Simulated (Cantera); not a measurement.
Cantera with NASA thermochemical tables; ideal gases at 1 bar, condensed phases pure. Values are per mole of reaction as written; species without (g) are pure solids or liquids, kept so even where they would boil at 1 bar.

2 Li + H2O2(g) ⇌ 2 LiOH, with ΔH° = -833.6 kJ and ΔS° = -206.8 J/K at 300 K.

How far is the shortcut ΔG° ≈ ΔH°(300 K) − T·ΔS°(300 K) from the full temperature-dependent value at 748, 848, 948, 1048, 1148, 1248, 1348, 1448, 1548, 1648, 1748 K?


| T (K) | shortcut (kJ) | full (kJ) | difference (kJ) | difference in log10 K | condensed phases |
|---|---|---|---|---|---|
| 748 | -678.8 | -678.7 | -0.2 | 0.01 | Li(l), LiOH(l) |
| 848 | -658.2 | -664.3 | 6.2 | -0.38 | Li(l), LiOH(l) |
| 948 | -637.5 | -650.6 | 13.2 | -0.72 | Li(l), LiOH(l) |
| 1048 | -616.8 | -637.5 | 20.7 | -1.03 | Li(l), LiOH(l) |
| 1148 | -596.1 | -625.0 | 28.8 | -1.31 | Li(l), LiOH(l) |
| 1248 | -575.4 | -612.8 | 37.4 | -1.56 | Li(l), LiOH(l) |
| 1348 | -554.7 | -601.1 | 46.3 | -1.80 | Li(l), LiOH(l) |
| 1448 | -534.1 | -589.7 | 55.7 | -2.01 | Li(l), LiOH(l) |
| 1548 | -513.4 | -578.7 | 65.3 | -2.20 | Li(l), LiOH(l) |
| 1648 | -492.7 | -567.9 | 75.2 | -2.38 | Li(l), LiOH(l) |
| 1748 | -472.0 | -557.4 | 85.4 | -2.55 | Li(l), LiOH(l) |
The shortcut ignores heat capacities and the phase changes listed.
